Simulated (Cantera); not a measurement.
Input: 1 mol C₂F₆, 0.058 mol Si, at 3148 K and 150 Torr.

Cantera equilibrium calculation (NASA polynomials, part measured and part estimated; ideal gas, pure solids and liquids). Candidate condensed phases: C, Si, SiC; 23 gas species. The feed counts by its element totals alone. The tables' values for SiF₃, SiF₂ are old estimates; treat these amounts as uncertain. Gases not in the tables: C₂F₆ and larger saturated fluorocarbons. The numbers say what is thermodynamically allowed, not how fast it happens.

Base state: F 0.635, CF₂ 0.243, CF 0.0983, SiF₄ 0.0108, C₃ 0.00699, CF₃ 0.00232, SiF₃ 0.00154, C 0.000969 (mole fractions); condensed: C(graphite).

Task: What changes in the equilibrium state with this change: temperature from 3148 K to 975 K?

Result: 
```json
[
 {"species": "CF₄", "before": "0.000646", "after": "0.961"},
 {"species": "SiF₄", "before": "0.0108", "after": "0.0387"},
 {"species": "CF₃", "before": "0.00232", "after": "2.44e-9"},
 {"species": "F", "before": "0.635", "after": "<1e-9"},
 {"species": "CF₂", "before": "0.243", "after": "<1e-9"},
 {"species": "CF", "before": "0.0983", "after": "<1e-9"},
 {"species": "C₃", "before": "0.00699", "after": "<1e-9"},
 {"species": "SiF₃", "before": "0.00154", "after": "<1e-9"},
 {"species": "C", "before": "0.000969", "after": "<1e-9"},
 {"species": "C₂", "before": "0.000732", "after": "<1e-9"},
 {"species": "C₂F₂", "before": "0.000203", "after": "<1e-9"},
 {"species": "C(graphite), mol", "before": "0.265", "after": "0.558"}
]
```

Task: What changes in the equilibrium state with this change: Si from 0.058 to 0.041 mol?

Result: 
```csv
species,before,after
F,0.635,0.636
CF₂,0.243,0.244
CF,0.0983,0.0986
SiF₄,0.0108,0.00756
SiF₂,3.15e-5,2.20e-5
SiF₃,0.00154,0.00108
CF₄,0.000646,0.000654
"C(graphite), mol",0.265,0.244
```
